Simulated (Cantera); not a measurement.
A closed system holds: 1 mol Fe, 8.7 mol NH₃, 83 mol CO, equilibrated at 1725 K and 370 Pa.

Method: chemical equilibrium by Gibbs-energy minimisation in Cantera with the NASA 1993 tables (ideal gas, pure condensed phases). Candidate condensed phases: C, C₆H₆, C₇H₈, C₈H₁₈, Fe, Fe(CO)₅, FeO, Fe(OH)₂, Fe(OH)₃, Fe₂O₃, Fe₃O₄, H₂O; 140 gas species. Rates play no part.

Base state: CO 0.824, H₂ 0.129, N₂ 0.0432, Fe 0.00255, H 0.00110, HCN 1.19e-5 (mole fractions); condensed: Fe(δ).

**Question.** What changes in the equilibrium state with this change: NH₃ from 8.7 to 0.5 mol?

**Answer.** 
```csv
species,before,after
CO,0.824,0.985
H₂,0.129,0.00876
N₂,0.0432,0.00297
Fe,0.00255,0.00255
HCN,1.19e-5,3.01e-6
H,0.00110,0.000286
"Fe(δ), mol",0.744,0.786
```

**Question.** What changes in the equilibrium state with this change: temperature from 1725 K to 1848.15 K?

**Answer.** 
```csv
species,before,after
CO,0.824,0.817
H₂,0.129,0.127
N₂,0.0432,0.0428
Fe,0.00255,0.00985
H,0.00110,0.00311
HCN,1.19e-5,1.11e-5
"Fe(δ), mol",0.744,0
```
